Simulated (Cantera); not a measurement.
An adiabatic, constant-volume homogeneous reactor starts with 21.9 % CH3OH, 16.4 % O2, 61.7 % N2, at 1548 K and 760 Torr.

Computed with Cantera and GRI-Mech 3.0 (53 species, 325 reactions). GRI-Mech 3.0 was tuned for natural gas; its chemistry of methanol as a main component is partial and can be far from experiment.

Problem. Predict: time of steepest temperature rise; temperature at 2.00 s; equilibrium temperature; x(O2) at 2.00 s; x(H2O2) at 2.00 s; x(CH2O) at 2.00 s; x(HCO) at 2.00 s; x(H2O) at 2.00 s.

Solution. 
```
Quantity                                                               Value
---------------------------------  -----------------------------------------
time of steepest temperature rise                                   0.104 ms
temperature at 2.00 s                                                 2833 K
equilibrium temperature                                               2833 K
x(O2) at 2.00 s                    0.000784 (gas-phase equilibrium 0.000784)
x(H2O2) at 2.00 s                    1.18e-7 (gas-phase equilibrium 1.18e-7)
x(CH2O) at 2.00 s                    1.54e-8 (gas-phase equilibrium 1.54e-8)
x(HCO) at 2.00 s                     6.10e-7 (gas-phase equilibrium 6.10e-7)
x(H2O) at 2.00 s                         0.205 (gas-phase equilibrium 0.205)
```
